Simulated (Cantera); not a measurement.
Mixture: C2H4 : O2 : N2 = 1 : 1.58 : 5.94 (molar parts), equivalence ratio 1.9, at 5.00 bar, adiabatic and at constant pressure. Ignition delay is the time to a rise of 400 K.

Model: GRI-Mech 3.0 (53 species, 325 reactions), integrated in Cantera. GRI-Mech 3.0 was tuned for natural gas; its chemistry of ethylene as a main component is partial and can be far from experiment.

Task: Predict: delay at 1275 K; delay at 1375 K; delay at 1475 K; delay at 1575 K; delay at 1675 K; delay at 1775 K; delay at 1875 K; apparent activation energy between 1675 and 1875 K.

Result: 
| Quantity | Result |
|---|---|
| delay at 1275 K | 0.135 ms |
| delay at 1375 K | 22.7 µs |
| delay at 1475 K | 8.74 µs |
| delay at 1575 K | 4.97 µs |
| delay at 1675 K | 3.34 µs |
| delay at 1775 K | 2.44 µs |
| delay at 1875 K | 1.89 µs |
| apparent activation energy between 1675 and 1875 K | 74 kJ/mol |
